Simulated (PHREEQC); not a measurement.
PHREEQC input (ion-association model, wateq4f.dat):

```
SOLUTION_SPECIES
  PO4-3 + 3H+ = H3PO4  # constants of phreeqc.dat
    -log_k 21.721
    -delta_h -10.1 kJ
SOLUTION 1
  temp 20
  units mol/kgw
  pH 7 charge
  P 0.0026
  K 0.0026
  As(5) 0.00022
SOLUTION 2
  temp 20
  units mol/kgw
  pH 7 charge
  S(6) 0.0022
  Na 0.0022
  P 0.031
  K 0.062
END
SELECTED_OUTPUT 1
  -reset false
  -pH true
  -pe true
  -ionic_strength true
  -water true
  -totals As K Na P S As(3) As(5) S(-2) S(6)
  -molalities H+ H3AsO4 K+ Na+ PO4-3 SO4-2 HPO4-2 H2PO4- NaHPO4- KHPO4-
    NaSO4- KSO4- HSO4- H2S HS- S-2 O2 OH- H2AsO3- HAsO3-2
    AsO3-3 H4AsO3+ H2AsO4- HAsO4-2 AsO4-3 H3AsO3 As3S4(HS)2- AsS(OH)(HS)- H3PO4
  -equilibrium_phases Mirabilite
PRINT
  -reset false
MIX 1
  1 1
  2 0
EQUILIBRIUM_PHASES 1
  Mirabilite 0 0
  O2(g) -0.68 10
END
# ... the last block is repeated for the other 10 points of share of solution B
```

Selected output (columns that matter, 9 of 11 rows; share of solution B added in front):

```
share of solution B	pH	mu	As	K	Na	P	S	m_H+	m_K+	m_Na+	m_SO4-2	m_HPO4-2	m_H2PO4-	m_KHPO4-
0	3.8093	0.0027649	0.00022	0.0026	0	0.0026	0	0.00016359	0.0026	0	0	1.1736e-06	0.0025471	4.7409e-09
0.1	7.0313	0.01159	0.000198	0.00854	0.00022	0.00544	0.00022	1.0234e-07	0.008505	0.00021914	0.00021232	0.0025544	0.0028574	2.7496e-05
0.2	7.3224	0.02072	0.000176	0.01448	0.00044	0.00828	0.00044	5.3547e-08	0.014371	0.00043684	0.00041733	0.0053741	0.0028165	8.6699e-05
0.4	7.6048	0.038804	0.000132	0.02636	0.00088	0.01396	0.00088	2.8722e-08	0.026019	0.00086905	0.00081173	0.010995	0.0026814	0.0002744
0.5	7.697	0.047775	0.00011	0.0323	0.0011	0.0168	0.0011	2.3454e-08	0.031809	0.0010839	0.0010028	0.013784	0.0026054	0.00039661
0.6	7.774	0.056706	8.8e-05	0.03824	0.00132	0.01964	0.00132	1.9806e-08	0.037579	0.0012979	0.0011905	0.016558	0.0025271	0.00053505
0.8	7.9005	0.07446	4.4e-05	0.05012	0.00176	0.02532	0.00176	1.4997e-08	0.049067	0.0017241	0.001557	0.022065	0.002367	0.00085525
0.9	7.955	0.083288	2.2e-05	0.05606	0.00198	0.02816	0.00198	1.3301e-08	0.054788	0.0019362	0.0017364	0.024799	0.002286	0.001035
1	8.0055	0.092087	0	0.062	0.0022	0.031	0.0022	1.1898e-08	0.060494	0.0021478	0.0019135	0.027521	0.0022046	0.0012267
```

H3PO4, which wateq4f.dat lacks, is added to it with the constant of phreeqc.dat.
